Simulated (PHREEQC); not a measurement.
Make-up at 3.1 °C: 0.0045 mol NiSO4, 0.0031 mol NaCl and 0.049 mol Fe2(SO4)3 per kg of water. Closed to the air; pH follows from the charge balance.

All values are PHREEQC results (ion-association model, wateq4f.dat), not measurements.

Task: Give the saturation index SI = log(IAP/K) of Goethite (FeOOH), Mirabilite (Na2SO4:10H2O), Morenosite (NiSO4:7H2O), Hematite (Fe2O3), Jarosite-Na (NaFe3(SO4)2(OH)6), before anything precipitates. Which could form?

Result: Goethite +4.88; Mirabilite -4.99; Morenosite -2.41; Hematite +11.67; Jarosite-Na +2.99. Supersaturated: Goethite, Hematite, Jarosite-Na. (pH 2.65.)

Away from 25 °C the constants follow the database's enthalpies or fits; those with neither stay at their 25 °C values.

A positive SI says that a solid can form, not how fast.
